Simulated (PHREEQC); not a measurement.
A solution holds 22 mmol/kgw HF, 0.064 mmol/kgw H2SiF6, 4.3 mmol/kgw H3PO4 and 0.37 mmol/kgw HCl, at 24 °C. It is in equilibrium with CO2 at log p = -3.4 (atm). Otherwise closed; pH follows from the charge balance.

All values are PHREEQC results (ion-association model, phreeqc.dat), not measurements.

The pH is 2.27, the ionic strength comes out as 0.00585 mol/kgw and the total alkalinity is -27.1 meq/kg.

| species | molality | activity | log γ |
|---|---|---|---|
| HF | 0.0190 | 0.0190 | 0.001 |
| H+ | 0.00579 | 0.00538 | -0.032 |
| F- | 0.00261 | 0.00240 | -0.036 |
| H2PO4- | 0.00250 | 0.00231 | -0.034 |
| H3PO4 | 0.00180 | 0.00181 | 0.001 |
| Cl- | 0.000370 | 0.000341 | -0.036 |
| HF2- | 0.000189 | 0.000174 | -0.035 |
| SiF6-2 | 6.40e-5 | 4.65e-5 | -0.138 |
| CO2 | 1.39e-5 | 1.39e-5 | 0.001 |
| HPO4-2 | 3.64e-8 | 2.65e-8 | -0.138 |
| HCO3- | 1.23e-9 | 1.13e-9 | -0.034 |

This is a speciation only: nothing precipitates in the calculation. SiF6-2 is the database's only silicon fluoride.
